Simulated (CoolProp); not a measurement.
The fluid at 293.15 K and 0.0212 MPa is compressed adiabatically to 0.138 MPa with isentropic efficiency 0.85. The same conditions are run with several fluids, on thermodynamics alone (safety and materials aside).

Computed with CoolProp (reference Helmholtz-energy equation of state of each fluid (cyclopentane: Gedanitz 2015; R1234yf: Lemmon 2022; R22: Kamei 1995; n-pentane: Thol 2019; R11: Jacobsen 1992)).

```json
[
 {"fluid": "cyclopentane", "work (kJ/kg)": "?", "final temperature (K)": "357.9", "final density (kg/m³)": "?"},
 {"fluid": "R1234yf", "work (kJ/kg)": "?", "final temperature (K)": "348.4", "final density (kg/m³)": "5.53"},
 {"fluid": "R22", "work (kJ/kg)": "70.8", "final temperature (K)": "395.1", "final density (kg/m³)": "3.66"},
 {"fluid": "n-pentane", "work (kJ/kg)": "77.6", "final temperature (K)": "340.2", "final density (kg/m³)": "?"},
 {"fluid": "R11", "work (kJ/kg)": "42.6", "final temperature (K)": "?", "final density (kg/m³)": "6.37"}
]
```

Q: Complete the blanks.

A: 
- cyclopentane, work (kJ/kg): 82.2
- cyclopentane, final density (kg/m³): 3.37
- R1234yf, work (kJ/kg): 50.3
- n-pentane, final density (kg/m³): 3.68
- R11, final temperature (K): 366.5
